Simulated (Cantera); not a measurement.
What does this Cantera script print?

```python
import numpy as np
import cantera as ct

gas_names = """
    H2O2 NO2 VO2 NH3
""".split()
cond_names = """
    VO(s) VO(L)
""".split()


# ... load() reads the species with a 1 bar reference pressure and builds the phases ...
species = {s.name: s for s in load("nasa_gas.yaml", gas_names) + load("nasa_condensed.yaml", cond_names)}
# Each term lists the table entries of one substance; the one whose range holds T is used.
reactions = {
    '3 H2O2(g) + 2 NO2(g) + 10 VO = 10 VO2(g) + 2 NH3(g)':
        [(-3, ['H2O2']), (-2, ['NO2']), (-10, ['VO(s)', 'VO(L)']), (10, ['VO2']), (2, ['NH3'])],
}


def pick(names, T):
    return next(species[n] for n in names if species[n].thermo.min_temp <= T <= species[n].thermo.max_temp)


results = []
for label, terms in reactions.items():
    print(label)
    print("     T/K   dH/kJ  dS/(J/K)   dG/kJ   log10 K")
    for T in [798, 948, 1098, 1248, 1398, 1548, 1698, 1848, 1998, 2148, 2298]:
        used = [(nu, pick(names, T)) for nu, names in terms]
        dH = sum(nu * s.thermo.h(T) for nu, s in used) / 1e6
        dS = sum(nu * s.thermo.s(T) for nu, s in used) / 1e3
        dG = dH - T * dS / 1e3
        logK = -dG * 1e6 / (ct.gas_constant * T * np.log(10))
        results.append((label, T, dH, dS, dG, logK, [s.name for _, s in used]))
        print(f"{T:8g} {dH:8.1f} {dS:8.1f} {dG:8.1f} {logK:8.2f}")
```

Output:

```
3 H2O2(g) + 2 NO2(g) + 10 VO = 10 VO2(g) + 2 NH3(g)
     T/K   dH/kJ  dS/(J/K)   dG/kJ   log10 K
     798   2153.6   1296.9   1118.6   -73.22
     948   2122.0   1260.8    926.8   -51.07
    1098   2087.2   1226.7    740.3   -35.22
    1248   2049.1   1194.2    558.7   -23.39
    1398   2007.7   1162.9    382.0   -14.27
    1548   1963.0   1132.5    209.8    -7.08
    1698   1914.9   1102.9     42.2    -1.30
    1848   1863.5   1073.9   -121.1     3.42
    1998   1808.8   1045.5   -280.0     7.32
    2148   1219.2    759.7   -412.6    10.03
    2298   1182.3    743.1   -525.3    11.94
```

Standard-state values (1 bar) from the NASA 1993 polynomials, evaluated with Cantera. VO: taken at fixed stoichiometry. Condensed species are held in their standard states even where they would react or evaporate.
